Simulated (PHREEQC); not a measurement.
Consider water at 25 °C with 11 mmol/kgw KF, 0.38 mmol/kgw Na2HPO4 and 0.88 mmol/kgw Ca(OH)2. Closed to the air; pH follows from the charge balance.

Computed with PHREEQC (ion-association model, wateq4f.dat).

Each row changes one thing in this solution. Precipitation was switched off in this run.

```json
[
 {"case": "as made", "pH": "11.09", "ionic strength (mol/kgw)": "0.0132", "Ca+2 (mol/kgw)": "0.000476", "CaOH+ (mol/kgw)": "6.91e-6", "SI of Portlandite (Ca(OH)2)": "-4.14"},
 {"case": "Na2HPO4 left out", "pH": "11.19", "ionic strength (mol/kgw)": "0.0135", "Ca+2 (mol/kgw)": "0.000816", "CaOH+ (mol/kgw)": "1.49e-5", "SI of Portlandite (Ca(OH)2)": "-3.71"},
 {"case": "diluted 5-fold with water", "pH": "10.45", "ionic strength (mol/kgw)": "0.00273", "Ca+2 (mol/kgw)": "0.000117", "CaOH+ (mol/kgw)": "4.59e-7", "SI of Portlandite (Ca(OH)2)": "-5.94"},
 {"case": "KF left out", "pH": "11.12", "ionic strength (mol/kgw)": "0.00227", "Ca+2 (mol/kgw)": "0.000498", "CaOH+ (mol/kgw)": "9.23e-6", "SI of Portlandite (Ca(OH)2)": "-3.96"},
 {"case": "Ca(OH)2 from 0.00088 to 0.000968 mol/kgw", "pH": "11.14", "ionic strength (mol/kgw)": "0.0135", "Ca+2 (mol/kgw)": "0.000555", "CaOH+ (mol/kgw)": "9.02e-6", "SI of Portlandite (Ca(OH)2)": "-3.97"},
 {"case": "temperature from 25 to 55 °C", "pH": "10.24", "ionic strength (mol/kgw)": "0.0133", "Ca+2 (mol/kgw)": "0.000474", "CaOH+ (mol/kgw)": "9.67e-7", "SI of Portlandite (Ca(OH)2)": "-3.76"},
 {"case": "Na2HPO4 from 0.00038 to 0.00076 mol/kgw", "pH": "10.98", "ionic strength (mol/kgw)": "0.0132", "Ca+2 (mol/kgw)": "0.000181", "CaOH+ (mol/kgw)": "2.03e-6", "SI of Portlandite (Ca(OH)2)": "-4.78"},
 {"case": "Ca(OH)2 replaced by Ca(NO3)2 at the same molality", "pH": "8.19", "ionic strength (mol/kgw)": "0.0144", "Ca+2 (mol/kgw)": "0.000767", "CaOH+ (mol/kgw)": "1.39e-8", "SI of Portlandite (Ca(OH)2)": "-9.74"}
]
```

Some of these states are supersaturated (in Fluorite, Fluorapatite, Hydroxyapatite, for instance). H3PO4, which wateq4f.dat lacks, is added to it with the constant of phreeqc.dat. At this temperature some constants are extrapolated from 25 °C, and those without enthalpy data are left unchanged.
